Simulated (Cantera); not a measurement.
## Adiabatic ignition

An adiabatic, constant-volume homogeneous reactor starts with C₂H₄ : O₂ : N₂ = 1 : 1.58 : 5.94 (molar parts), equivalence ratio 1.9, at 1600 K and 570 Torr.

Model: GRI-Mech 3.0 (53 species, 325 reactions), integrated in Cantera. GRI-Mech 3.0 was tuned for natural gas; its chemistry of ethylene as a main component is partial and can be far from experiment. Above 3000 K some thermodynamic fits are extrapolated.

```
t (s)     T (K)  P (bar)  x C₂H₄      x O₂      x NO     x CH₃    x H₂O₂     x NO₂    x H₂O
--------  -----  -------  ------  --------  --------  --------  --------  --------  -------
2.00e-6    1600    0.760   0.117     0.185    <1e-12   4.50e-8    <1e-12    <1e-12  1.92e-8
6.07e-6    1600    0.760   0.117     0.185    <1e-12   1.22e-6  8.91e-11    <1e-12  6.35e-7
1.84e-5    1627    0.777   0.108     0.177  7.37e-10   0.00135   8.11e-5  5.92e-12  0.00242
5.58e-5    3144     1.79  <1e-12  0.000691   0.00126  7.50e-11   6.64e-8   7.34e-8   0.0796
0.000169   3045     1.74  <1e-12  0.000973   0.00208  2.23e-11   5.80e-8   1.07e-7   0.0756
0.000514   3036     1.74  <1e-12  0.000960   0.00282  2.11e-11   5.60e-8   1.41e-7   0.0751
0.00156    3036     1.74  <1e-12  0.000956   0.00289  2.12e-11   5.59e-8   1.45e-7   0.0750
0.00473    3036     1.74  <1e-12  0.000956   0.00289  2.12e-11   5.59e-8   1.45e-7   0.0750
0.0143     3036     1.74  <1e-12  0.000956   0.00289  2.12e-11   5.59e-8   1.45e-7   0.0750
0.0435     3036     1.74  <1e-12  0.000956   0.00289  2.12e-11   5.59e-8   1.45e-7   0.0750
0.132      3036     1.74  <1e-12  0.000956   0.00289  2.12e-11   5.59e-8   1.45e-7   0.0750
0.400      3036     1.74  <1e-12  0.000956   0.00289  2.12e-11   5.59e-8   1.45e-7   0.0750
```
x: mole fraction; the columns are a selection and need not sum to one.

```yaml
time_of_steepest_temperature_rise: 25.1 µs
temperature at 0.400 s: 3036 K
equilibrium_temperature: 3036 K
x(C₂H₄) at 0.400 s: <1e-12 (gas-phase equilibrium <1e-12)
x(O₂) at 0.400 s: 0.000956 (gas-phase equilibrium 0.000956)
x(NO) at 0.400 s: 0.00289 (gas-phase equilibrium 0.00289)
```
